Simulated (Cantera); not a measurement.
A perfectly stirred reactor is fed with C2H4 : O2 : N2 = 1 : 2.31 : 16.8 (molar parts), at 10.0 bar; it is adiabatic with a 800 K inlet, and is followed from long to short residence time, starting on the burning branch (τ in s: 0.1, 0.027, 0.0074, 0.002, 0.00055, 0.00015, 4.1e-05, 1.1e-05, 3e-06).

Computed with Cantera and GRI-Mech 3.0 (53 species, 325 reactions). GRI-Mech 3.0 was tuned for natural gas; its chemistry of ethylene as a main component is partial and can be far from experiment.

x: mole fraction; the columns are a selection and need not sum to one.

```tsv
τ (s)	T (K)	x C2H4	x O2	x HCN	x CO	x NO
0.10	2048	2.24e-6	3.98e-5	4.35e-6	0.0487	6.54e-5
0.027	2046	5.81e-6	1.00e-4	1.12e-5	0.0484	9.62e-5
0.0074	2043	1.36e-5	0.000229	2.38e-5	0.0482	0.000130
0.0020	2036	2.95e-5	0.000497	4.27e-5	0.0481	0.000164
0.00055	2022	?	?	?	0.0485	0.000193
0.00015	1995	0.000151	0.00246	7.78e-5	0.0496	0.000197
4.1e-5	1932	?	?	?	0.0530	?
1.1e-5	800	0.0497	0.115	<1e-12	<1e-12	<1e-12
3.0e-6	800	0.0497	0.115	<1e-12	<1e-12	<1e-12
```

**Question.** Fill in the missing entries.

**Answer.** 
- 0.00055, x C2H4: 6.33e-5
- 0.00055, x O2: 0.00107
- 0.00055, x HCN: 6.34e-5
- 4.1e-5, x C2H4: 0.000467
- 4.1e-5, x O2: 0.00660
- 4.1e-5, x HCN: 6.90e-5
- 4.1e-5, x NO: 0.000136
